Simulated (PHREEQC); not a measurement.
Part of a PHREEQC output (ion-association model, wateq4f.dat) (species under 1e-09 mol/kgw left out):

```
Initial solution 1.

-----------------------------Solution composition------------------------------

	Elements           Molality       Moles

	Na                2.800e-03   2.800e-03
	Se(4)             1.400e-03   1.400e-03

----------------------------Description of solution----------------------------

                                       pH  =   9.753      Charge balance
                                       pe  =   4.000
                        Activity of water  =   1.000
                 Ionic strength (mol/kgw)  =   4.139e-03
                       Mass of water (kg)  =   1.000e+00
                 Total alkalinity (eq/kg)  =  -1.210e-14
                       Temperature (°C)  =  25.00
                  Electrical balance (eq)  =  -1.959e-13
 Percent error, 100*(Cat-|An|)/(Cat+|An|)  =  -0.00
                               Iterations  =   7
                                  Total H  = 1.110126e+02
                                  Total O  = 5.551048e+01

----------------------------Distribution of species----------------------------

                                               Log       Log       Log    mole V
   Species          Molality    Activity  Molality  Activity     Gamma  cm³/mol

   OH-             6.076e-05   5.663e-05    -4.216    -4.247    -0.031     (0)
   H2O             5.551e+01   9.999e-01     1.744    -0.000     0.000     18.07
Na            2.800e-03
   Na+             2.800e-03   2.613e-03    -2.553    -2.583    -0.030     (0)
Se(4)         1.400e-03
   SeO3-2          1.339e-03   1.014e-03    -2.873    -2.994    -0.121     (0)
   HSeO3-          6.076e-05   5.668e-05    -4.216    -4.247    -0.030     (0)

------------------------------Saturation indices-------------------------------

  Phase               SI** log IAP   log K(298 K,   1 atm)

  H2(g)           -27.51    -30.66   -3.15  H2
  H2O(g)           -1.51     -0.00    1.51  H2O
  O2(g)           -28.18    -31.07   -2.89  O2
  SeO2            -14.12    -22.50   -8.38  SeO2

**For a gas, SI = log10(fugacity). Fugacity = pressure * phi / 1 atm.
  For ideal gases, phi = 1.
```

Problem. What share of the Se does its main species hold, and what mean charge does dissolved Se carry?

Solution. SeO3-2 holds 96 % of the Se; over all its species the charge per Se is -1.96.

This is a speciation only: nothing precipitates in the calculation. Rows of some solids may be left out of the saturation table. The pe isn't typed and stays at its default of 4, so the indices of metals, sulfur and redox gases mean little.
